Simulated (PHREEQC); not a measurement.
Part of a PHREEQC output (ion-association model, wateq4f.dat) (species under 1e-09 mol/kgw left out):

```
Initial solution 1.

-----------------------------Solution composition------------------------------

	Elements           Molality       Moles

	Cu(2)             1.100e-02   1.100e-02
	N(5)              6.040e-02   6.040e-02
	Pb                2.200e-03   2.200e-03

----------------------------Description of solution----------------------------

                                       pH  =   1.543      Charge balance
                                       pe  =   4.000
                        Activity of water  =   0.998
                 Ionic strength (mol/kgw)  =   7.243e-02
                       Mass of water (kg)  =   1.000e+00
                 Total alkalinity (eq/kg)  =  -3.400e-02
                       Temperature (°C)  =   9.30
                  Electrical balance (eq)  =   1.408e-10
 Percent error, 100*(Cat-|An|)/(Cat+|An|)  =   0.00
                               Iterations  =   8
                                  Total H  = 1.110464e+02
                                  Total O  = 5.568742e+01

----------------------------Distribution of species----------------------------

                                               Log       Log       Log    mole V
   Species          Molality    Activity  Molality  Activity     Gamma  cm³/mol

   H+              3.400e-02   2.862e-02    -1.469    -1.543    -0.075      0.00
   H2O             5.551e+01   9.982e-01     1.744    -0.001     0.000     18.02
Cu(2)         1.100e-02
   Cu+2            1.100e-02   4.905e-03    -1.959    -2.309    -0.351     (0)
   CuOH+           2.149e-09   1.711e-09    -8.668    -8.767    -0.099     (0)
N(5)          6.040e-02
   NO3-            5.982e-02   4.687e-02    -1.223    -1.329    -0.106     (0)
   PbNO3+          5.829e-04   4.688e-04    -3.234    -3.329    -0.095     (0)
Pb            2.200e-03
   Pb+2            1.617e-03   6.762e-04    -2.791    -3.170    -0.379     (0)
   PbNO3+          5.829e-04   4.688e-04    -3.234    -3.329    -0.095     (0)

------------------------------Saturation indices-------------------------------

  Phase               SI** log IAP   log K(282 K,   1 atm)

  Cu(OH)2          -8.49      0.78    9.26  Cu(OH)2
  Cu2(OH)3NO3     -11.27     -1.32    9.95  Cu2(OH)3NO3
  H2(g)           -11.09    -14.16   -3.08  H2
  H2O(g)           -1.94     -0.00    1.94  H2O
  Litharge        -13.47     -0.08   13.39  PbO
  Massicot        -13.68     -0.08   13.59  PbO
  Minium          -67.04     10.83   77.88  Pb3O4
  O2(g)           -66.64    -69.40   -2.76  O2
  Pb(OH)2          -8.80     -0.08    8.72  Pb(OH)2
  Pb2O(OH)2       -26.37     -0.17   26.20  PbO:Pb(OH)2
  Pb2O3           -50.12     10.92   61.04  Pb2O3
  PbMetal         -15.42    -11.17    4.25  Pb
  PbO:0.3H2O      -13.06     -0.08   12.98  PbO:0.33H2O
  Plattnerite     -41.18     11.00   52.18  PbO2
  Tenorite         -7.46      0.78    8.24  CuO

**For a gas, SI = log10(fugacity). Fugacity = pressure * phi / 1 atm.
  For ideal gases, phi = 1.
```

Task: What share of the Pb does its main species hold, and what mean charge does dissolved Pb carry?

Result: Pb+2 holds 74 % of the Pb; over all its species the charge per Pb is 1.74.

No solid was allowed to form. At this temperature some constants are extrapolated from 25 °C, and those without enthalpy data are left unchanged. Rows of some solids may be left out of the saturation table. The pe isn't typed and stays at its default of 4, so the indices of metals, sulfur and redox gases mean little. Solids whose constants lack an enthalpy keep their 25 °C log K in the table.
